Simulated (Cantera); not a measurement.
Charge: 1 mol acetone, 0.41 mol NH₃, 1.4 mol N₂, held at 1125 K and 1.13 Torr.

These are equilibrium values from Cantera (NASA tables, ideal gas, pure condensed phases), not measurements of a reactor. Candidate condensed phases: C, C₆H₆, C₇H₈, C₈H₁₈, H₂O; 136 gas species. The feed counts by its element totals alone. The numbers say what is thermodynamically allowed, not how fast it happens.

Base state: H₂ 0.581, N₂ 0.258, CO 0.161, CH₄ 1.46e-5, HCN 1.19e-5 (mole fractions); condensed: C(graphite).

What changes in the equilibrium state with this change: acetone replaced by C₂H₂?


```
species            before    after
----------------  -------  -------
H₂                  0.581    0.502
N₂                  0.258    0.498
HCN               1.19e-5  1.53e-5
CO                  0.161        0
CH₄               1.46e-5  1.09e-5
C(graphite), mol     2.00     2.00
```
